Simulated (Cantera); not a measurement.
A closed system holds: 1 mol C2H6, 1.3 mol O2, 11 mol N2, at 2625 K and 1.00 Torr.

Equilibrium computed with Cantera from the NASA thermochemical tables; the gas is ideal and each condensed phase is pure. Candidate condensed phases: C, C6H6, C7H8, C8H18, H2O; 136 gas species. The numbers say what is thermodynamically allowed, not how fast it happens.

Base state: N2 0.591, H 0.231, CO 0.106, H2 0.0396, O 0.0192, OH 0.00509, H2O 0.00366, CO2 0.00150 (mole fractions); condensed: gas only.

Q: What changes in the equilibrium state with this change: pressure from 1.00 Torr to 0.503 Torr?

A: 
| species | before | after |
|---|---|---|
| N2 | 0.591 | 0.579 |
| H | 0.231 | 0.260 |
| CO | 0.106 | 0.105 |
| H2 | 0.0396 | 0.0251 |
| O | 0.0192 | 0.0235 |
| H2O | 0.00366 | 0.00143 |
| CO2 | 0.00150 | 0.000911 |
| OH | 0.00509 | 0.00351 |
| N | 1.85e-5 | 2.59e-5 |

Q: What changes in the equilibrium state with this change: temperature from 2625 K to 800 K?

A: 
| species | before | after |
|---|---|---|
| N2 | 0.591 | 0.688 |
| H2 | 0.0396 | 0.176 |
| CO | 0.106 | 0.0987 |
| H | 0.231 | <1e-9 |
| O | 0.0192 | <1e-9 |
| CO2 | 0.00150 | 0.0263 |
| H2O | 0.00366 | 0.0112 |
| OH | 0.00509 | <1e-9 |
| NO | 0.00144 | <1e-9 |
| O2 | 0.000721 | <1e-9 |
| N | 1.85e-5 | <1e-9 |
